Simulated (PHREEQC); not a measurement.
**Copper plating or etch bath**

Consider water at 80 °C with 8.1 mmol/kgw Cu(NO3)2, 2.6 mmol/kgw HCl and 0.26 mmol/kgw FeCl3. Closed to the air; pH follows from the charge balance.

Computed with PHREEQC (ion-association model, wateq4f.dat).

Question: Give the saturation index SI = log(IAP/K) of Cu(OH)2 (Cu(OH)2), Hematite (Fe2O3), Goethite (FeOOH), before anything precipitates. Which could form?

Answer: Cu(OH)2 -4.10; Hematite +11.80; Goethite +4.79. Supersaturated: Hematite, Goethite. (pH 2.60.)

Away from 25 °C the constants follow the database's enthalpies or fits; those with neither stay at their 25 °C values.

A positive SI says that a solid can form, not how fast.
